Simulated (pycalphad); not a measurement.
Source of the numbers: pycalphad with the COST 507 light-alloy database (1999); pressure 1 atm. The data set is of 1999 and partly superseded. Diffusion is slow at the low end, where real alloys seldom reach equilibrium.

Molar enthalpy of Ti-2.873Si (wt.%) in equilibrium (SER reference):

```csv
T (°C),H (kJ/mol),phases
2327,91.39,LIQUID
2207,85.94,LIQUID
2087,80.50,LIQUID
1967,75.05,LIQUID
1847,69.61,LIQUID
1727,64.16,LIQUID
1647,60.53,LIQUID
1607,58.72,LIQUID
1487,46.31,BCC_A2 + LIQUID
1367,37.66,BCC_A2 + LIQUID
1327,35.05,BCC_A2 + SI3TI5
1287,33.66,BCC_A2 + SI3TI5
1247,32.30,BCC_A2 + SI3TI5
1127,28.04,BCC_A2 + SITI3
1007,23.93,BCC_A2 + SITI3
887,20.01,BCC_A2 + SITI3
767,12.20,HCP_A3 + SITI3
647,8.31,HCP_A3 + SITI3
527,4.56,HCP_A3 + SITI3
407,0.94,HCP_A3 + SITI3
287,-2.55,HCP_A3 + SITI3
```

Cooling from 1607 °C to 1327 °C, across the freezing range, releases 23.7 kJ/mol, or 505 J/g. The slope is 45 J/(mol K) in the liquid and 35 J/(mol K) just below the solidus, where it includes any heat of precipitation. Liquidus 1583 °C, solidus 1342 °C. Changes were sought between steps of 40 K, so a narrower field can be missed.

Database names, with the compositions (at.%) that they take in these runs: SI3TI5: Ti 64 Si 36; SITI3: Ti 75 Si 25. BCC_A2 is bcc; HCP_A3 is hcp.
